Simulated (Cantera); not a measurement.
Input: 1 mol acetone, 0.076 mol CO2, 1.4 mol O2, equilibrated at 1698.15 K and 2400 Pa.

These are equilibrium values from Cantera (NASA tables, ideal gas, pure condensed phases), not measurements of a reactor. The feed counts by its element totals alone. Kinetics and transport are ignored.

```json
[
 {"species": "H2", "before": "0.387", "after": "0.459"},
 {"species": "CO", "before": "0.468", "after": "0.273"},
 {"species": "CO2", "before": "0.0378", "after": "0.187"},
 {"species": "H2O", "before": "0.106", "after": "0.0738"},
 {"species": "CH4", "before": "<1e-9", "after": "0.00702"},
 {"species": "H", "before": "0.000581", "after": "<1e-9"},
 {"species": "C(graphite), mol", "before": "0", "after": "0.516"}
]
```
Gas species are given as mole fractions.

What was changed between the two runs?
(A) temperature from 1698.15 K to 798.15 K
(B) acetone replaced by CH4
(C) O2 from 1.4 to 0.38 mol
(D) acetone replaced by C2H5OH

A, temperature from 1698.15 K to 798.15 K
